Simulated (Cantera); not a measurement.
A freely propagating, adiabatic, planar premixed flame of C₂H₄ : O₂ : N₂ = 1 : 2.5 : 9.4 (molar parts), equivalence ratio 1.2, unburnt at 425 K and 0.132 atm; mixture-averaged transport, grid criteria slope 0.08 and curve 0.16, no radiation.

Computed with Cantera and GRI-Mech 3.0 (53 species, 325 reactions). GRI-Mech 3.0 was tuned for natural gas; its chemistry of ethylene as a main component is partial and can be far from experiment. Burning velocities carry a grid error of a few per cent, more on coarse grids.

Q: How do the results move with these cheaper or finer settings: unity-Lewis-number transport; multicomponent transport; multicomponent+Soret transport; grid criteria slope 0.5, curve 1; grid criteria slope 0.25, curve 0.5; grid criteria slope 0.03, curve 0.06?

A: 
```
setting                               laminar burning velocity  thermal thickness  peak x(C₂H₂)  peak x(C₂H)  grid points
------------------------------------  ------------------------  -----------------  ------------  -----------  -----------
as above                                              182 cm/s            1.59 mm       0.00447      1.36e-5          166
unity-Lewis-number transport                          122 cm/s            1.80 mm       0.00306      8.21e-6          149
multicomponent transport                              182 cm/s            1.61 mm       0.00448      1.35e-5          166
multicomponent+Soret transport                        180 cm/s            1.59 mm       0.00439      1.34e-5          167
grid criteria slope 0.5, curve 1                      187 cm/s            1.80 mm       0.00433      1.26e-5           60
grid criteria slope 0.25, curve 0.5                   185 cm/s            1.67 mm       0.00447      1.35e-5           82
grid criteria slope 0.03, curve 0.06                  181 cm/s            1.56 mm       0.00449      1.37e-5          402
```
The base run took roughly 30 core-seconds.
Unity Lewis numbers drop preferential diffusion, which matters most where H2 and H carry the flame; Soret adds thermal diffusion.
